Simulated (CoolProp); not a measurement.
A single-stage vapour-compression cycle with the fluid: evaporating at 207.15 K (dew point), condensing at 250.15 K (bubble point), superheat 2 K, subcooling 5 K, compressor efficiency 0.8, no pressure losses. The same conditions are run with several fluids, on thermodynamics alone (safety and materials aside).

Values from CoolProp's reference Helmholtz-energy equation of state of each fluid (R13: Platzer 1990; R152A: Outcalt 1996; ethylene: Smukala 2000; R1234yf: Lemmon 2022; R134a: Tillner-Roth 1994; C3F8 (R218): Lemmon 2006). The equations of Platzer and Polt are older, rougher fits.

```tsv
fluid	cooling COP	pressure ratio	discharge temperature (K)	refrigerating effect (kJ/kg)	volumetric capacity (kJ/m³)
R13	3.16	4.84	278.5	106	1470
R152A	3.37	10.5	308.8	306	119
ethylene	2.95	3.87	299.6	316	3460
R1234yf	3.36	9.21	271.8	156	149
R134a	3.38	11.0	289.3	196	123
C3F8 (R218)	3.16	8.42	251.0	80.1	190
```
